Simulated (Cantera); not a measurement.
Cantera with NASA thermochemical tables; ideal gases at 1 bar, condensed phases pure. Values are per mole of reaction as written; species without (g) are pure solids or liquids, kept so even where they would boil at 1 bar.

Between 300 and 1323 K, where is each reaction favourable under standard conditions?
- 2 Na + H2O2(g) ⇌ 2 NaOH


- 2 Na + H2O2(g) ⇌ 2 NaOH: ΔG° is -653 kJ at 300 K and -496 kJ at 1323 K; it stays negative (K > 1). ΔH° is -648 kJ and ΔS° -115 J/K at 1323 K.
